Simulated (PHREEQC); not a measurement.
Part of a PHREEQC output (ion-association model, phreeqc.dat) (species under 1e-09 mol/kgw left out):

```
Initial solution 1.

-----------------------------Solution composition------------------------------

	Elements           Molality       Moles

	B                 1.100e-02   1.100e-02
	C(4)              7.700e-02   7.700e-02
	K                 1.724e-01   1.724e-01
	S(6)              9.200e-03   9.200e-03

----------------------------Description of solution----------------------------

                                       pH  =  10.685      Charge balance
                                       pe  =   4.000
    Specific Conductance (µS/cm,  25°C)  = 16556
                        Density (g/cm³)  =   1.00807
                               Volume (L)  =   1.00483
                        Activity of water  =   0.995
                 Ionic strength (mol/kgw)  =   2.428e-01
                       Mass of water (kg)  =   1.000e+00
                 Total alkalinity (eq/kg)  =   1.540e-01
                       Total CO2 (mol/kg)  =   7.700e-02
                       Temperature (°C)  =  25.00
                  Electrical balance (eq)  =  -3.175e-16
 Percent error, 100*(Cat-|An|)/(Cat+|An|)  =  -0.00
                               Iterations  =   9
                                  Total H  = 1.110468e+02
                                  Total O  = 5.580772e+01

----------------------------Distribution of species----------------------------

                                               Log       Log       Log    mole V
   Species          Molality    Activity  Molality  Activity     Gamma  cm³/mol

   OH-             7.057e-04   4.878e-04    -3.151    -3.312    -0.160     -3.41
   H2O             5.551e+01   9.954e-01     1.744    -0.002     0.000     18.07
B             1.100e-02
   H2BO3-          1.073e-02   7.933e-03    -1.969    -2.101    -0.131     (0)
   H3BO3           2.693e-04   2.848e-04    -3.570    -3.546     0.024     39.23
C(4)          7.700e-02
   CO3-2           6.556e-02   1.907e-02    -1.183    -1.720    -0.536     -3.42
   HCO3-           1.144e-02   8.398e-03    -1.942    -2.076    -0.134     25.68
   CO2             3.705e-07   3.918e-07    -6.431    -6.407     0.024     34.43
K             1.724e-01
   K+              1.702e-01   1.186e-01    -0.769    -0.926    -0.157      9.38
   KSO4-           2.171e-03   1.594e-03    -2.663    -2.797    -0.134     34.54
S(6)          9.200e-03
   SO4-2           7.029e-03   1.912e-03    -2.153    -2.718    -0.565     16.25
   KSO4-           2.171e-03   1.594e-03    -2.663    -2.797    -0.134     34.54

------------------------------Saturation indices-------------------------------

  Phase               SI** log IAP   log K(298 K,   1 atm)

  CO2(g)           -4.94     -6.41   -1.47  CO2
  H2(g)           -29.42    -32.52   -3.10  H2
  H2O(g)           -1.50     -0.00    1.50  H2O
  O2(g)           -24.45    -27.34   -2.89  O2

**For a gas, SI = log10(fugacity). Fugacity = pressure * phi / 1 atm.
  For ideal gases, phi = 1.
```

Q: What share of the S does its main species hold, and what mean charge does dissolved S carry?

A: SO4-2 holds 76 % of the S; over all its species the charge per S is -1.76.

This is a speciation only: nothing precipitates in the calculation. Species that the database lacks are ignored. Rows of some solids may be left out of the saturation table. The pe isn't typed and stays at its default of 4, so the indices of metals, sulfur and redox gases mean little. The printed conductance leaves out ions that have no diffusion coefficient in the database.
